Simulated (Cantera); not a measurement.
# Thermodynamics of metals in furnace atmospheres, feed Fe + NH3 + CO

Charge: 1 mol Fe, 17 mol NH3, 56 mol CO, held at 1425 K and 0.100 bar.

These are equilibrium values from Cantera (NASA tables, ideal gas, pure condensed phases), not measurements of a reactor. Candidate condensed phases: C, C6H6, C7H8, C8H18, Fe, Fe(CO)5, FeO, Fe(OH)2, Fe(OH)3, Fe2O3, Fe3O4, H2O; 140 gas species. The numbers say what is thermodynamically allowed, not how fast it happens.

The x(CO) is 0.622 and the x(H2) is 0.283. The x(N2) is 0.0944. The x(HCN) comes out as 8.83e-5 and the x(H2O) comes out as 6.00e-5. The x(CO2) comes out as 5.80e-5 and the x(CH4) is 2.69e-5. The x(H) is 1.15e-5 and the x(HNC) is 1.15e-6. The n(Fe(γ)) is 1.000 mol. The gas amount is 89.99 mol, the log10 activity of C(graphite) (absent) comes out as -0.05 and the log10 activity of Fe(OH)2(s) (absent) is -13.98. The log10 activity of Fe(OH)3(s) (absent) is -23.29.
